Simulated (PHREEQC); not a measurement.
1 kg of water holding 0.037 mol NaCl, 0.011 mol H3BO3 and 0.03 mol KCl is evaporated at 25 °C; the solids stay in contact with the brine. The system is closed to CO2. The run lets Halite, Sylvite, Borax, Boric_acid,s, KB5O8:4H2O, K2B4O7:4H2O, NaBO2:4H2O, NaB5O8:5H2O, Teepleite precipitate or redissolve, and no other solid.

Equilibrium calculation in PHREEQC: Pitzer model, pitzer.dat.

```json
[
 {"water left (kg)": "1", "ionic strength": "0.0670", "water activity": "0.998", "Sylvite (mol)": "0", "Halite (mol)": "0", "Boric_acid,s (mol)": "0", "Na in solution (mol/kgw)": "0.0370"},
 {"water left (kg)": "0.6755", "ionic strength": "0.0992", "water activity": "0.996", "Sylvite (mol)": "0", "Halite (mol)": "0", "Boric_acid,s (mol)": "0", "Na in solution (mol/kgw)": "[?]"},
 {"water left (kg)": "0.4563", "ionic strength": "0.147", "water activity": "[?]", "Sylvite (mol)": "0", "Halite (mol)": "0", "Boric_acid,s (mol)": "0", "Na in solution (mol/kgw)": "0.0811"},
 {"water left (kg)": "0.2533", "ionic strength": "[?]", "water activity": "0.991", "Sylvite (mol)": "0", "Halite (mol)": "0", "Boric_acid,s (mol)": "0", "Na in solution (mol/kgw)": "0.146"},
 {"water left (kg)": "0.1711", "ionic strength": "0.392", "water activity": "0.986", "Sylvite (mol)": "0", "Halite (mol)": "0", "Boric_acid,s (mol)": "0", "Na in solution (mol/kgw)": "0.216"},
 {"water left (kg)": "0.1156", "ionic strength": "0.580", "water activity": "0.980", "Sylvite (mol)": "0", "Halite (mol)": "0", "Boric_acid,s (mol)": "0", "Na in solution (mol/kgw)": "0.320"},
 {"water left (kg)": "0.06418", "ionic strength": "1.04", "water activity": "0.963", "Sylvite (mol)": "0", "Halite (mol)": "0", "Boric_acid,s (mol)": "0", "Na in solution (mol/kgw)": "0.577"},
 {"water left (kg)": "0.04335", "ionic strength": "1.55", "water activity": "[?]", "Sylvite (mol)": "0", "Halite (mol)": "0", "Boric_acid,s (mol)": "0", "Na in solution (mol/kgw)": "0.854"},
 {"water left (kg)": "0.0293", "ionic strength": "[?]", "water activity": "[?]", "Sylvite (mol)": "0", "Halite (mol)": "0", "Boric_acid,s (mol)": "0", "Na in solution (mol/kgw)": "1.26"},
 {"water left (kg)": "0.01979", "ionic strength": "3.39", "water activity": "0.878", "Sylvite (mol)": "0", "Halite (mol)": "0", "Boric_acid,s (mol)": "0", "Na in solution (mol/kgw)": "[?]"},
 {"water left (kg)": "0.01337", "ionic strength": "5.01", "water activity": "0.814", "Sylvite (mol)": "0", "Halite (mol)": "0", "Boric_acid,s (mol)": "0", "Na in solution (mol/kgw)": "2.77"},
 {"water left (kg)": "0.007427", "ionic strength": "7.30", "water activity": "0.708", "Sylvite (mol)": "[?]", "Halite (mol)": "0", "Boric_acid,s (mol)": "0.00175", "Na in solution (mol/kgw)": "4.98"},
 {"water left (kg)": "0.005012", "ionic strength": "7.33", "water activity": "0.707", "Sylvite (mol)": "0.0185", "Halite (mol)": "0.0118", "Boric_acid,s (mol)": "0.00477", "Na in solution (mol/kgw)": "5.03"}
]
```

Complete the blanks.


- 0.6755, Na in solution (mol/kgw): 0.0548
- 0.4563, water activity: 0.995
- 0.2533, ionic strength: 0.264
- 0.04335, water activity: 0.946
- 0.0293, ionic strength: 2.29
- 0.0293, water activity: 0.919
- 0.01979, Na in solution (mol/kgw): 1.87
- 0.007427, Sylvite (mol): 0.0128

Complexes and solids missing from the database can't appear.
